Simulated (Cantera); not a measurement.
Charge: 1 mol Si, a varied amount of Br2, 1.4 mol N2, equilibrated at 1123.15 K and 0.0128 Torr.

Cantera equilibrium calculation (NASA polynomials, part measured and part estimated; ideal gas, pure solids and liquids). Candidate condensed phases: Br2, Si, Si3N4; 13 gas species. N2 is the only nitrogen source here; it is nearly inert below about 1500 K, so the nitride shown seldom forms there in practice. Equilibrium is a limit: real reactors are often held back by kinetics, nucleation or transport.

### Question
Which condensed phases are stable at each of these points (n(Br2) (mol)): 0.8, 0.93, 1.1, 1.3, 1.5, 1.7, 2, 2.3, 2.6, 3.1, 3.6, 4.1, 4.8?

### Answer
| n(Br2) (mol) | condensed phases | Si condensed (%) |
|---|---|---|
| 0.8 | Si3N4(s) | 54.5 |
| 0.93 | Si3N4(s) | 47.1 |
| 1.1 | Si3N4(s) | 37.6 |
| 1.3 | Si3N4(s) | 26.3 |
| 1.5 | Si3N4(s) | 15.1 |
| 1.7 | Si3N4(s) | 3.8 |
| 2 | gas only | 0.0 |
| 2.3 | gas only | 0.0 |
| 2.6 | gas only | 0.0 |
| 3.1 | gas only | 0.0 |
| 3.6 | gas only | 0.0 |
| 4.1 | gas only | 0.0 |
| 4.8 | gas only | 0.0 |

From 0.8 mol Br2 to 1.7 mol Br2 the condensed part is Si3N4(s). From 2 mol Br2 to 4.8 mol Br2 nothing is condensed.
